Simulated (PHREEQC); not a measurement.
PHREEQC input (ion-association model, phreeqc.dat):

```
SOLUTION 1
  temp 70
  units mol/kgw
  pH 7 charge
  Cl 0.150054
  N(-3) 0.15
  B 0.0092
  Na 0.0046
  Li 5.4e-05
END
```

Output:

```
Initial solution 1.

-----------------------------Solution composition------------------------------

	Elements           Molality       Moles

	B                 9.200e-03   9.200e-03
	Cl                1.501e-01   1.501e-01
	Li                5.400e-05   5.400e-05
	N(-3)             1.500e-01   1.500e-01
	Na                4.600e-03   4.600e-03

----------------------------Description of solution----------------------------

                                       pH  =   6.723      Charge balance
                                       pe  =   4.000
    Specific Conductance (µS/cm,  70°C)  = 39367
                        Density (g/cm³)  =   0.98059
                               Volume (L)  =   1.02866
                        Activity of water  =   0.995
                 Ionic strength (mol/kgw)  =   1.501e-01
                       Mass of water (kg)  =   1.000e+00
                 Total alkalinity (eq/kg)  =   4.600e-03
                       Temperature (°C)  =  70.00
                  Electrical balance (eq)  =  -5.524e-13
 Percent error, 100*(Cat-|An|)/(Cat+|An|)  =  -0.00
                               Iterations  =   4
                                  Total H  = 1.116354e+02
                                  Total O  = 5.553382e+01

----------------------------Distribution of species----------------------------

                                               Log       Log       Log    mole V
   Species          Molality    Activity  Molality  Activity     Gamma  cm³/mol

   OH-             1.194e-06   8.483e-07    -5.923    -6.071    -0.149     -3.56
   H+              2.382e-07   1.894e-07    -6.623    -6.723    -0.100      0.00
   H2O             5.551e+01   9.947e-01     1.744    -0.002     0.000     18.43
B             9.200e-03
   H3BO3           9.121e-03   9.442e-03    -2.040    -2.025     0.015     41.43
   H2BO3-          7.910e-05   5.854e-05    -4.102    -4.233    -0.131     (0)
Cl            1.501e-01
   Cl-             1.501e-01   1.076e-01    -0.824    -0.968    -0.144     18.25
H(0)          3.326e-25
   H2              1.663e-25   1.721e-25   -24.779   -24.764     0.015     28.58
Li            5.400e-05
   Li+             5.400e-05   4.084e-05    -4.268    -4.389    -0.121     -1.91
N(-3)         1.500e-01
   NH4+            1.455e-01   9.993e-02    -0.837    -1.000    -0.163     18.46
   NH3             4.520e-03   4.679e-03    -2.345    -2.330     0.015     24.63
Na            4.600e-03
   Na+             4.600e-03   3.419e-03    -2.337    -2.466    -0.129      0.36
   NaOH            2.802e-19   2.900e-19   -18.553   -18.538     0.015     (0)
O(0)          1.116e-30
   O2              5.581e-31   5.777e-31   -30.253   -30.238     0.015     32.79

------------------------------Saturation indices-------------------------------

  Phase               SI** log IAP   log K(343 K,   1 atm)

  H2(g)           -21.63    -24.76   -3.14  H2
  H2O(g)           -0.52     -0.00    0.51  H2O
  Halite           -5.04     -3.43    1.60  NaCl
  NH3(g)           -3.33     -2.33    1.00  NH3
  O2(g)           -27.15    -30.24   -3.09  O2

**For a gas, SI = log10(fugacity). Fugacity = pressure * phi / 1 atm.
  For ideal gases, phi = 1.
```

No solid was allowed to form. At this temperature some constants are extrapolated from 25 °C, and those without enthalpy data are left unchanged. Rows of some solids may be left out of the saturation table. The pe isn't typed and stays at its default of 4, so the indices of metals, sulfur and redox gases mean little. Solids whose constants lack an enthalpy keep their 25 °C log K in the table.
